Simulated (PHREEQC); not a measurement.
1.1 g of hydrous ferric oxide (600 m²/g; 0.2 weak and 0.005 strong sites per Fe, Dzombak-Morel constants, diffuse double layer) in 1 kg of water with 0.1 mol/kgw of an inert sodium salt and 0.0031 mol MgCl2 and 0.00019 mol Ag2SO4, at 25 °C; the pH is set by adding NaOH or the inert anion's acid. Oxygen alone is held at its pressure in air (log pO2 = -0.68). CO2 from the air is kept out. Nothing may precipitate in this run.

Computed with PHREEQC (ion-association model, wateq4f.dat).

| pH | Mg sorbed (%) | S sorbed (%) | Ag sorbed (%) | surface charge σ (C/m²) | surface potential ψ (mV) |
|---|---|---|---|---|---|
| 4 | 0.0 | 98.9 | 0.0 | 0.278 | 137 |
| 4.5 | 0.0 | 98.2 | 0.1 | 0.238 | 129 |
| 5 | 0.0 | 96.0 | 0.3 | 0.188 | 117 |
| 5.5 | 0.0 | 89.3 | 1.2 | 0.139 | 102 |
| 6 | 0.0 | 71.4 | 3.7 | 0.099 | 86 |
| 6.5 | 0.3 | 41.7 | 8.4 | 0.069 | 69 |
| 7 | 2.3 | 16.3 | 13.1 | 0.046 | 52 |
| 7.5 | 10.0 | 6.2 | 16.4 | 0.033 | 39 |
| 8 | 22.5 | 3.2 | 19.0 | 0.029 | 36 |
| 8.5 | 32.8 | 1.5 | 21.2 | 0.028 | 34 |
| 9 | 38.7 | 0.6 | 22.5 | 0.027 | 34 |
| 9.5 | 41.1 | 0.2 | 23.1 | 0.027 | 33 |
| 10 | 41.9 | 0.1 | 23.3 | 0.026 | 33 |
| 10.5 | 42.2 | 0.0 | 23.5 | 0.026 | 32 |
| 11 | 42.1 | 0.0 | 23.9 | 0.025 | 31 |
| 11.5 | 41.8 | 0.0 | 24.8 | 0.022 | 28 |
| 12 | 41.1 | 0.0 | 26.2 | 0.017 | 21 |

Along this series the solution becomes supersaturated in solids that the run did not let form, among them Brucite, Cerargyrite, Ag2O. Species that the database lacks are ignored.
